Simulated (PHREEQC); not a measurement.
PHREEQC input (ion-association model, phreeqc.dat):

```
SOLUTION 1
  temp 45
  units mol/kgw
  pH 7 charge
  Cl 0.184
  Cu(2) 0.092
  B 0.069
END
```

Output:

```
Initial solution 1.

-----------------------------Solution composition------------------------------

	Elements           Molality       Moles

	B                 6.900e-02   6.900e-02
	Cl                1.840e-01   1.840e-01
	Cu(2)             9.200e-02   9.200e-02

----------------------------Description of solution----------------------------

                                       pH  =   4.056      Charge balance
                                       pe  =   4.000
    Specific Conductance (µS/cm,  45°C)  = 20801
                        Density (g/cm³)  =   1.00271
                               Volume (L)  =   1.01389
                        Activity of water  =   0.995
                 Ionic strength (mol/kgw)  =   2.282e-01
                       Mass of water (kg)  =   1.000e+00
                 Total alkalinity (eq/kg)  =   6.620e-16
                       Temperature (°C)  =  45.00
                  Electrical balance (eq)  =   3.207e-15
 Percent error, 100*(Cat-|An|)/(Cat+|An|)  =   0.00
                               Iterations  =  11
                                  Total H  = 1.112197e+02
                                  Total O  = 5.571333e+01

----------------------------Distribution of species----------------------------

                                               Log       Log       Log    mole V
   Species          Molality    Activity  Molality  Activity     Gamma  cm³/mol

   H+              1.119e-04   8.800e-05    -3.951    -4.056    -0.104      0.00
   OH-             6.630e-10   4.559e-10    -9.179    -9.341    -0.163     -3.02
   H2O             5.551e+01   9.945e-01     1.744    -0.002     0.000     18.19
B             6.900e-02
   H3BO3           6.900e-02   7.272e-02    -1.161    -1.138     0.023     40.43
   H2BO3-          9.132e-07   6.695e-07    -6.039    -6.174    -0.135     (0)
Cl            1.840e-01
   Cl-             1.596e-01   1.113e-01    -0.797    -0.954    -0.157     18.76
   CuCl+           2.225e-02   1.558e-02    -1.653    -1.807    -0.155     -2.69
   CuCl2           1.082e-03   1.140e-03    -2.966    -2.943     0.023     49.01
   CuCl3-          8.961e-07   6.275e-07    -6.048    -6.202    -0.155     (0)
   CuCl4-2         1.980e-09   5.401e-10    -8.703    -9.268    -0.564     (0)
Cu(2)         9.200e-02
   Cu+2            6.855e-02   2.078e-02    -1.164    -1.682    -0.518    -25.91
   CuCl+           2.225e-02   1.558e-02    -1.653    -1.807    -0.155     -2.69
   CuCl2           1.082e-03   1.140e-03    -2.966    -2.943     0.023     49.01
   Cu2(OH)2+2      5.374e-05   1.552e-05    -4.270    -4.809    -0.539     (0)
   CuOH+           3.354e-06   2.349e-06    -5.474    -5.629    -0.155     (0)
   CuCl3-          8.961e-07   6.275e-07    -6.048    -6.202    -0.155     (0)
   Cu(OH)2         5.262e-08   5.546e-08    -7.279    -7.256     0.023     (0)
   CuCl4-2         1.980e-09   5.401e-10    -8.703    -9.268    -0.564     (0)
   Cu(OH)3-        5.152e-17   3.777e-17   -16.288   -16.423    -0.135     (0)
   Cu(OH)4-2       2.949e-25   8.516e-26   -24.530   -25.070    -0.539     (0)
H(0)          8.633e-20
   H2              4.316e-20   4.549e-20   -19.365   -19.342     0.023     28.59
O(0)          0.000e+00
   O2              0.000e+00   0.000e+00   -47.675   -47.652     0.023     31.67

------------------------------Saturation indices-------------------------------

  Phase               SI** log IAP   log K(318 K,   1 atm)

  H2(g)           -16.21    -19.34   -3.13  H2
  H2O(g)           -1.03     -0.00    1.03  H2O
  O2(g)           -44.64    -47.65   -3.01  O2

**For a gas, SI = log10(fugacity). Fugacity = pressure * phi / 1 atm.
  For ideal gases, phi = 1.
```

No solid was allowed to form. Constants without temperature data keep their 25 °C values here. Rows of some solids may be left out of the saturation table. The pe isn't typed and stays at its default of 4, so the indices of metals, sulfur and redox gases mean little. The printed conductance leaves out ions that have no diffusion coefficient in the database. Solids whose constants lack an enthalpy keep their 25 °C log K in the table.
